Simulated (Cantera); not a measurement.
Input (Python, Cantera) and output of one run.

```python
import numpy as np
import cantera as ct

gas_names = """
    O2 N2
""".split()
cond_names = """
    Cr(cr) CrN(s) Cr2N(s) Cr2O3(s)
""".split()


def load(file, names, dense=False):
    # The tables refer to 1 bar. Condensed volumes are neglected.
    table = {s.name: s for s in ct.Species.list_from_file(file)}
    out = []
    for n in names:
        d = dict(table[n].input_data)
        d["thermo"] = dict(d["thermo"], **{"reference-pressure": 1e5})
        if dense:
            d["equation-of-state"] = {"model": "constant-volume", "density": "1e6 g/cm^3"}
        out.append(ct.Species.from_dict(d))
    return out


species = {s.name: s for s in load("nasa_gas.yaml", gas_names) + load("nasa_condensed.yaml", cond_names)}
T = 1750
g = {n: (s.thermo.h(T) - T * s.thermo.s(T)) / (ct.gas_constant * T * np.log(10)) for n, s in species.items()}
valid = cond_names  # the entries whose range holds T


def stable(la, lb):
    # potentials (over RT ln 10) of the two non-metals from log10 p(O2) and log10 p(N2) in bar
    mu = {}
    mu["O"] = (g["O2"] + la) / 2
    mu["N"] = (g["N2"] + lb) / 2
    cost = {}
    for n in valid:
        c = species[n].composition
        cost[n] = (g[n] - sum(c.get(e, 0) * m for e, m in mu.items())) / c["Cr"]
    return min(cost, key=cost.get)


results = []
for lb in [0, -0.8, -1.5, -2.3, -3.1, -3.8, -4.6, -5.4, -6.2, -6.9, -7.7, -8.5, -9.2, -10]:
    row = [stable(la, lb) for la in [-21, -19.5, -18, -16.5, -15, -13.5, -12, -10.5, -9, -7.5, -6, -4.5, -3, -1.5, 0]]
    results.append(row)
    print(f"{lb:6.1f}  " + " ".join(f"{valid.index(n):x}" for n in row))
print("key: " + ", ".join(f"{i:x} {n}" for i, n in enumerate(valid)))
```

It prints:

```
   0.0  2 2 2 2 2 2 3 3 3 3 3 3 3 3 3
  -0.8  0 0 0 0 0 3 3 3 3 3 3 3 3 3 3
  -1.5  0 0 0 0 0 3 3 3 3 3 3 3 3 3 3
  -2.3  0 0 0 0 0 3 3 3 3 3 3 3 3 3 3
  -3.1  0 0 0 0 0 3 3 3 3 3 3 3 3 3 3
  -3.8  0 0 0 0 0 3 3 3 3 3 3 3 3 3 3
  -4.6  0 0 0 0 0 3 3 3 3 3 3 3 3 3 3
  -5.4  0 0 0 0 0 3 3 3 3 3 3 3 3 3 3
  -6.2  0 0 0 0 0 3 3 3 3 3 3 3 3 3 3
  -6.9  0 0 0 0 0 3 3 3 3 3 3 3 3 3 3
  -7.7  0 0 0 0 0 3 3 3 3 3 3 3 3 3 3
  -8.5  0 0 0 0 0 3 3 3 3 3 3 3 3 3 3
  -9.2  0 0 0 0 0 3 3 3 3 3 3 3 3 3 3
 -10.0  0 0 0 0 0 3 3 3 3 3 3 3 3 3 3
key: 0 Cr(cr), 1 CrN(s), 2 Cr2N(s), 3 Cr2O3(s)
```

Source: NASA polynomial tables (part measured, part estimated), evaluated in Cantera.
